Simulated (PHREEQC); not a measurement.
Predominance of As at 25 °C: total As 4e-05 mol/kgw, F 0.025, in an inert sodium salt; pH is set by adding NaOH or an inert acid, and the ionic strength runs from 0.084 to 0.23 mol/kgw over the map. No CO2 enters from the air. The second axis is pe, inside the stability field of water, with full redox equilibrium. The run lets Arsenolite, As_native precipitate or redissolve, and no other solid.  Each point names the form that holds most of the As.

The numbers come from PHREEQC with the ion-association model, wateq4f.dat.

Q: At pe = -10, how does the predominant form change with pH (grid from 11 to 13, step 1)?

A: As_native (solid) at pH 11; H2AsO3- at pH 12; AsO4-3 at pH 13.

Q: At pe = -9, how does the predominant form change with pH (grid from 10 to 13, step 1)?

A: As_native (solid) at pH 10; H2AsO3- at pH 11 to 12; AsO4-3 at pH 13.

Phases and species missing from the database can't appear, and slow reactions may keep a real system off this map.
